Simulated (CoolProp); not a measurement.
A single-stage vapour-compression cycle with the fluid: evaporating at 217.15 K (dew point), condensing at 276.15 K (bubble point), superheat 0 K, subcooling 5 K, compressor efficiency 0.9, no pressure losses. The same conditions are run with several fluids, on thermodynamics alone (safety and materials aside).

Computed with CoolProp (reference Helmholtz-energy equation of state of each fluid (R1123: Akasaka 2020; dimethyl ether: Wu 2011; R125: Lemmon 2005; R13: Platzer 1990; propane: Lemmon 2009; R407C: Lemmon 2003)). The equations of Platzer and Polt are older, rougher fits. Blends and air are pseudo-pure fits.

**Question.** Rank R1123, dimethyl ether, R125, R13, propane, R407C by cooling COP, highest first.

**Answer.** dimethyl ether (2.76), propane (2.70), R1123 (2.54), R125 (2.50), R407C (2.32), R13 (2.25)

```csv
fluid,pressure ratio,discharge temperature (K),refrigerating effect (kJ/kg),volumetric capacity (kJ/m³)
R1123,8.98,306.0,148,926
dimethyl ether,14.3,323.1,379,202
R125,10.9,287.9,105,489
R13,6.43,299.4,79.2,1670
propane,9.89,302.8,314,413
R407C,17.7,326.6,181,312
```
